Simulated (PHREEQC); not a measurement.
PHREEQC input (ion-association model, phreeqc.dat):

```
SOLUTION 1
  temp 20
  units mmol/kgw
  pH 7 charge
  Na 1.745
  Al 0.045
END
```

Output:

```
Initial solution 1.

-----------------------------Solution composition------------------------------

	Elements           Molality       Moles

	Al                4.500e-05   4.500e-05
	Na                1.745e-03   1.745e-03

----------------------------Description of solution----------------------------

                                       pH  =  11.375      Charge balance
                                       pe  =   4.000
    Specific Conductance (µS/cm,  20°C)  = 364
                        Density (g/cm³)  =   0.99829
                               Volume (L)  =   1.00179
                        Activity of water  =   1.000
                 Ionic strength (mol/kgw)  =   1.745e-03
                       Mass of water (kg)  =   1.000e+00
                 Total alkalinity (eq/kg)  =   1.880e-03
                       Temperature (°C)  =  20.00
                  Electrical balance (eq)  =  -2.762e-14
 Percent error, 100*(Cat-|An|)/(Cat+|An|)  =  -0.00
                               Iterations  =  11
                                  Total H  = 1.110143e+02
                                  Total O  = 5.550810e+01

----------------------------Distribution of species----------------------------

                                               Log       Log       Log    mole V
   Species          Molality    Activity  Molality  Activity     Gamma  cm³/mol

   OH-             1.700e-03   1.623e-03    -2.770    -2.790    -0.020     -4.32
   H+              4.405e-12   4.218e-12   -11.356   -11.375    -0.019      0.00
   H2O             5.551e+01   9.999e-01     1.744    -0.000     0.000     18.05
Al            4.500e-05
   Al(OH)4-        4.500e-05   4.298e-05    -4.347    -4.367    -0.020     (0)
   Al(OH)3         1.022e-10   1.022e-10    -9.991    -9.990     0.000     (0)
   Al(OH)2+        4.481e-15   4.282e-15   -14.349   -14.368    -0.020     (0)
   AlOH+2          4.331e-21   3.613e-21   -20.363   -20.442    -0.079    -27.54
   Al+3            3.148e-27   2.132e-27   -26.502   -26.671    -0.169    -41.87
H(0)          2.649e-34
   H2              1.324e-34   1.325e-34   -33.878   -33.878     0.000     28.61
Na            1.745e-03
   Na+             1.745e-03   1.667e-03    -2.758    -2.778    -0.020     -1.75
   NaOH            2.704e-16   2.705e-16   -15.568   -15.568     0.000     (0)
O(0)          1.085e-26
   O2              5.423e-27   5.425e-27   -26.266   -26.266     0.000     29.98

------------------------------Saturation indices-------------------------------

  Phase               SI** log IAP   log K(293 K,   1 atm)

  Al(OH)3(a)       -3.68      7.45   11.13  Al(OH)3
  Gibbsite         -0.94      7.45    8.40  Al(OH)3
  H2(g)           -30.79    -33.88   -3.09  H2
  H2O(g)           -1.63     -0.00    1.63  H2O
  O2(g)           -23.41    -26.27   -2.85  O2

**For a gas, SI = log10(fugacity). Fugacity = pressure * phi / 1 atm.
  For ideal gases, phi = 1.
```

This is a speciation only: nothing precipitates in the calculation. Rows of some solids may be left out of the saturation table. The pe isn't typed and stays at its default of 4, so the indices of metals, sulfur and redox gases mean little.
